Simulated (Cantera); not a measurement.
Input (Python, Cantera):

```python
import numpy as np
import cantera as ct

gas = ct.Solution("gri30.yaml")
gas.TPX = 698, 1000000, {'C2H6': 1, 'O2': 3.18, 'N2': 15.9}
flame = ct.FreeFlame(gas, width=0.008)
flame.set_refine_criteria(ratio=3, slope=0.08, curve=0.16)
flame.transport_model = "mixture-averaged"
flame.solve(loglevel=0, auto=True)
z, T = flame.grid, flame.T
thick = (T[-1] - T[0]) / np.gradient(T, z).max()
show = ['C2H6', 'O2', 'CH3', 'HCN', 'CO2', 'H2']
print(f"laminar burning velocity  {flame.velocity[0] * 100:.3f} cm/s")
print(f"burnt temperature         {T[-1]:.1f} K")
print(f"thermal thickness         {thick * 1e3:.4f} mm")
print(f"grid points               {len(z)}")
z0 = z[flame.heat_release_rate.argmax()]
print(f"{'z/mm':>9s}{'T/K':>9s}{'u/(m/s)':>9s}" + "".join(f"{s:>11s}" for s in show))
rows = []
for k in (-3, -2, -1.5, -1, -0.5, -0.25, 0, 0.25, 0.5, 1, 2, 4, 8):
    zz = z0 + k * thick
    rows.append([k * thick, np.interp(zz, z, T), np.interp(zz, z, flame.velocity),
                 *(np.interp(zz, z, flame.X[gas.species_index(s)]) for s in show)])
    print(f"{rows[-1][0] * 1e3:9.3f}{rows[-1][1]:9.1f}{rows[-1][2]:9.3f}" + "".join(f"{x:11.3e}" for x in rows[-1][3:]))
```

Output:

```
laminar burning velocity  67.762 cm/s
burnt temperature         2272.0 K
thermal thickness         0.0571 mm
grid points               138
     z/mm      T/K  u/(m/s)       C2H6         O2        CH3        HCN        CO2         H2
   -0.171    698.8    0.679  4.972e-02  1.581e-01  1.104e-11  9.648e-10  2.688e-06  1.522e-03
   -0.114    705.0    0.687  4.953e-02  1.571e-01  1.635e-10  1.225e-08  3.650e-05  3.505e-03
   -0.086    721.7    0.705  4.911e-02  1.553e-01  1.230e-09  5.050e-08  1.568e-04  5.447e-03
   -0.057    799.1    0.787  4.690e-02  1.475e-01  4.678e-08  2.872e-07  9.532e-04  8.668e-03
   -0.029   1145.2    1.151  3.160e-02  1.126e-01  3.735e-05  1.854e-06  6.808e-03  1.340e-02
   -0.014   1500.0    1.532  1.196e-02  7.549e-02  7.103e-04  4.084e-06  1.566e-02  1.578e-02
    0.000   1851.9    1.911  5.420e-04  3.681e-02  9.418e-04  7.732e-06  2.989e-02  1.546e-02
    0.014   2023.5    2.083  1.046e-06  1.607e-02  1.363e-04  7.955e-06  4.480e-02  1.239e-02
    0.029   2091.7    2.144  1.218e-09  8.672e-03  9.948e-06  4.086e-06  5.496e-02  1.091e-02
    0.057   2158.7    2.201  5.470e-14  4.358e-03  6.447e-08  8.826e-07  6.351e-02  1.034e-02
    0.114   2213.3    2.250  3.016e-19  2.073e-03  3.456e-11  9.756e-08  6.766e-02  9.729e-03
    0.229   2247.3    2.280  3.270e-23  8.326e-04  7.107e-14  8.350e-09  6.954e-02  9.110e-03
    0.457   2263.8    2.295 -1.188e-25  2.963e-04  5.192e-14  1.155e-09  7.043e-02  8.789e-03
```

Detailed kinetics in Cantera: GRI-Mech 3.0 (53 species, 325 reactions). Burning velocities carry a grid error of a few per cent, more on coarse grids.
